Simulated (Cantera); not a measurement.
Predominance diagram of Ba at 1175 K against the partial pressures of O2 and F2 (log10, bar). Standard-state values (1 bar) from the NASA 1993 polynomials, evaluated with Cantera. Candidates: Ba(l), BaF2(s), BaO(s). Only these pure phases compete in this equilibrium. Not in the tables: the peroxide, oxide halides.

Task: Which phase is stable at these pairs, and which metal-bearing vapour leads over it? (-25.4, -24.2); (-2.3, -7.2); (-4.6, -9.7); (-2.3, -14.5); (-20.8, -2.4); (-11.6, -21.8); (-9.2, -7.2)

Result: 
```csv
log p(O2),log p(F2),phase,chief vapour,log p (bar)
-25.4,-24.2,BaF2(s),BaF2,-8.0
-2.3,-7.2,BaF2(s),BaF2,-8.0
-4.6,-9.7,BaF2(s),BaF2,-8.0
-2.3,-14.5,BaF2(s),BaF2,-8.0
-20.8,-2.4,BaF2(s),BaF2,-8.0
-11.6,-21.8,BaF2(s),BaF2,-8.0
-9.2,-7.2,BaF2(s),BaF2,-8.0
```
